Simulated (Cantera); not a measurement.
Charge: 1 mol SiH4, 2.1 mol CH4, a varied amount of H2, held at 1300 Pa.

Method: chemical equilibrium by Gibbs-energy minimisation in Cantera with the NASA 1993 tables (ideal gas, pure condensed phases). Candidate condensed phases: C, C6H6, C7H8, C8H18, Si, SiC; 87 gas species. Equilibrium is a limit: real reactors are often held back by kinetics, nucleation or transport.

Question: What condenses at these points (T in K, n(H2) in mol): (1600, 120); (2350, 190); (2350, 90); (1000, 250); (1000, 120); (2200, 250)?

Answer: 
```json
[
 {"T (K)": "1600", "n(H2) in mol": "120", "condensed phases": "C + SiC", "Si condensed (%)": "100.0"},
 {"T (K)": "2350", "n(H2) in mol": "190", "condensed phases": "gas only", "Si condensed (%)": "0.0"},
 {"T (K)": "2350", "n(H2) in mol": "90", "condensed phases": "C", "Si condensed (%)": "0.0"},
 {"T (K)": "1000", "n(H2) in mol": "250", "condensed phases": "C + SiC", "Si condensed (%)": "100.0"},
 {"T (K)": "1000", "n(H2) in mol": "120", "condensed phases": "C + SiC", "Si condensed (%)": "100.0"},
 {"T (K)": "2200", "n(H2) in mol": "250", "condensed phases": "C", "Si condensed (%)": "0.0"}
]
```
